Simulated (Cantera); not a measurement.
Charge: 1 mol Si3N4, 0.94 mol CO2, 17 mol N2, at 1777 °C and 100 Torr.

Equilibrium computed with Cantera from the NASA thermochemical tables; the gas is ideal and each condensed phase is pure. Candidate condensed phases: C, Si, SiC, SiO2, Si2N2O, Si3N4; 34 gas species. Mutual solubility and eutectic melting of coexisting phases are not modelled. The tables' values for SiN are old estimates; treat these amounts as uncertain. Equilibrium is a limit: real reactors are often held back by kinetics, nucleation or transport.

Base state: N2 0.909, SiO 0.0637, CO 0.0263, Si 0.000580, Si2N 5.87e-5, SiN 4.68e-5, Si2C 1.95e-5 (mole fractions); condensed: Si(l) + SiC(s).

**Question.** What changes in the equilibrium state with this change: Si3N4 replaced by SiC?

**Answer.** 
```json
[
 {"species": "N2", "before": "0.909", "after": "0.900"},
 {"species": "CO", "before": "0.0263", "after": "0.0748"},
 {"species": "SiO", "before": "0.0637", "after": "0.0248"},
 {"species": "Si2N", "before": "5.87e-5", "after": "7.99e-6"},
 {"species": "SiN", "before": "4.68e-5", "after": "1.72e-5"},
 {"species": "Si", "before": "0.000580", "after": "0.000214"},
 {"species": "Si2C", "before": "1.95e-5", "after": "7.22e-6"},
 {"species": "Si(l), mol", "before": "1.26", "after": "0"},
 {"species": "SiC(s), mol", "before": "0.390", "after": "0.527"}
]
```

**Question.** What changes in the equilibrium state with this change: temperature from 1777 °C to 1125 °C?

**Answer.** 
| species | before | after |
|---|---|---|
| N2 | 0.909 | 0.979 |
| CO | 0.0263 | 0.0213 |
| SiO | 0.0637 | 3.25e-7 |
| Si | 0.000580 | <1e-9 |
| Si2N | 5.87e-5 | <1e-9 |
| SiN | 4.68e-5 | <1e-9 |
| Si(l), mol | 1.26 | 0 |
| SiC(s), mol | 0.390 | 0 |
| C(graphite), mol | 0 | 0.560 |
| Si2N2O(s), mol | 0 | 1.50 |
